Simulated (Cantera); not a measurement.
Feed: 1 mol SiC, a varied amount of CO2, 63 mol N2, held at 1898 K and 15.0 Torr.

Method: chemical equilibrium by Gibbs-energy minimisation in Cantera with the NASA 1993 tables (ideal gas, pure condensed phases). Candidate condensed phases: C, Si, SiC, SiO2, Si2N2O, Si3N4; 34 gas species. Equilibrium is a limit: real reactors are often held back by kinetics, nucleation or transport.

At 0.26 mol CO2, list the 4 most abundant gas species with their mole fractions, and the condensed phases.

N2 0.992, CO 0.00622, SiO 0.00196, Si 0.000149. Condensed: SiC(s).
